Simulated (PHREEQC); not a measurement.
Make-up at 25 °C: 3 mol/kgw KOH, 0.003 mol/kgw Na2B4O7 and 5.4 mol/kgw NaCl. Closed to the air; pH follows from the charge balance.

Model: Pitzer model, pitzer.dat, run in PHREEQC.

**Question.** Give the saturation index SI = log(IAP/K) of Sylvite (KCl), Halite (NaCl), before anything precipitates. Which could form?

**Answer.** Sylvite +0.18; Halite -0.15. Supersaturated: Sylvite. (pH 14.71.)

In brines, pH and single-ion activities rest on the MacInnes convention.
